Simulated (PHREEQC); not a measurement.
Part of a PHREEQC output (ion-association model, phreeqc.dat) (species under 1e-09 mol/kgw left out):

```
Initial solution 1.

-----------------------------Solution composition------------------------------

	Elements           Molality       Moles

	N(-3)             1.700e-03   1.700e-03
	Si                1.400e-05   1.400e-05

----------------------------Description of solution----------------------------

                                       pH  =  10.199      Charge balance
                                       pe  =   4.000
    Specific Conductance (µS/cm,  25°C)  = 44
                        Density (g/cm³)  =   0.99704
                               Volume (L)  =   1.00301
                        Activity of water  =   1.000
                 Ionic strength (mol/kgw)  =   1.723e-04
                       Mass of water (kg)  =   1.000e+00
                 Total alkalinity (eq/kg)  =   1.700e-03
                       Temperature (°C)  =  25.00
                  Electrical balance (eq)  =  -1.545e-17
 Percent error, 100*(Cat-|An|)/(Cat+|An|)  =  -0.00
                               Iterations  =   7
                                  Total H  = 1.110179e+02
                                  Total O  = 5.550644e+01

----------------------------Distribution of species----------------------------

                                               Log       Log       Log    mole V
   Species          Molality    Activity  Molality  Activity     Gamma  cm³/mol

   OH-             1.624e-04   1.599e-04    -3.789    -3.796    -0.007     -4.13
   H2O             5.551e+01   1.000e+00     1.744    -0.000     0.000     18.07
N(-3)         1.700e-03
   NH3             1.528e-03   1.528e-03    -2.816    -2.816     0.000     24.42
   NH4+            1.723e-04   1.696e-04    -3.764    -3.770    -0.007     17.95
Si            1.400e-05
   H3SiO4-         9.833e-06   9.685e-06    -5.007    -5.014    -0.007     27.96
   H4SiO4          4.156e-06   4.156e-06    -5.381    -5.381     0.000     52.08
   H2SiO4-2        1.106e-08   1.041e-08    -7.956    -7.982    -0.026     (0)

------------------------------Saturation indices-------------------------------

  Phase               SI** log IAP   log K(298 K,   1 atm)

  Chalcedony       -1.83     -5.38   -3.55  SiO2
  H2(g)           -28.45    -31.55   -3.10  H2
  H2O(g)           -1.50     -0.00    1.50  H2O
  NH3(g)           -4.61     -2.82    1.80  NH3
  O2(g)           -26.39    -29.29   -2.89  O2
  Quartz           -1.40     -5.38   -3.98  SiO2
  SiO2(a)          -2.67     -5.38   -2.71  SiO2

**For a gas, SI = log10(fugacity). Fugacity = pressure * phi / 1 atm.
  For ideal gases, phi = 1.
```

**Question.** What share of the N does its main species hold, and what mean charge does dissolved N carry?

**Answer.** NH3 holds 90 % of the N; over all its species the charge per N is 0.10.

Precipitation was switched off in this run. Rows of some solids may be left out of the saturation table. The pe isn't typed and stays at its default of 4, so the indices of metals, sulfur and redox gases mean little. The printed conductance leaves out ions that have no diffusion coefficient in the database.
